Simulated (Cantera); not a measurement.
Predominance diagram of Li at 1050 K against the partial pressures of N2 and Cl2 (log10, bar). Standard-state values (1 bar) from the NASA 1993 polynomials, evaluated with Cantera. Candidates: Li(l), LiCl(l), Li3N(s). Only these pure phases compete in this equilibrium. 

```
log p(Cl2) \ log p(N2)
        columns: -22, -20.5, -19.1, -17.6, -16.1, -14.7, -13.2, -11.7, -10.3, -8.8, -7.3, -5.9, -4.4, -2.9, -1.5, 0
      1  A A A A A A A A A A A A A A A A
   -3.1  A A A A A A A A A A A A A A A A
   -7.2  A A A A A A A A A A A A A A A A
  -11.3  A A A A A A A A A A A A A A A A
  -15.4  A A A A A A A A A A A A A A A A
  -19.5  A A A A A A A A A A A A A A A A
  -23.6  A A A A A A A A A A A A A A A A
  -27.7  A A A A A A A A A A A A A A A A
  -31.8  A A A A A A A A A A A A A A A B
  -35.9  C C C C C C C C C C C C C C B B
    -40  C C C C C C C C C C C C C C B B
```

A: LiCl(l); B: Li3N(s); C: Li(l).
